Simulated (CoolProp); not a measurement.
A single-stage vapour-compression cycle with the fluid: evaporating at 302.15 K (dew point), condensing at 338.15 K (bubble point), superheat 10 K, subcooling 2 K, compressor efficiency 0.65, no pressure losses. The same conditions are run with several fluids, on thermodynamics alone (safety and materials aside).

Computed with CoolProp (reference Helmholtz-energy equation of state of each fluid (vinyl chloride: Thol 2022; R1233zd(E): Akasaka 2022; R1234ze(Z): Akasaka 2019; propane: Lemmon 2009; n-perfluoropentane: Gao 2022; CH2F2 (R32): Tillner-Roth 1997)).

| fluid | cooling COP | pressure ratio | discharge temperature (K) | refrigerating effect (kJ/kg) | volumetric capacity (kJ/m³) |
|---|---|---|---|---|---|
| vinyl chloride | 4.76 | 2.52 | 380.0 | 274 | (withheld) |
| R1233zd(E) | (withheld) | 2.99 | (withheld) | 155 | 1230 |
| R1234ze(Z) | 4.74 | 2.90 | 358.5 | (withheld) | 1610 |
| propane | 4.14 | 2.23 | 358.6 | 247 | (withheld) |
| n-perfluoropentane | 4.21 | 3.18 | 338.2 | 61.9 | 725 |
| CH2F2 (R32) | 3.79 | 2.33 | 384.8 | 202 | 9860 |

Question: Fill in the missing entries.

Answer: 
- vinyl chloride, volumetric capacity (kJ/m³): 3170
- R1233zd(E), cooling COP: 4.77
- R1233zd(E), discharge temperature (K): 356.1
- R1234ze(Z), refrigerating effect (kJ/kg): 167
- propane, volumetric capacity (kJ/m³): 5320

The compression ends wet for: n-perfluoropentane.
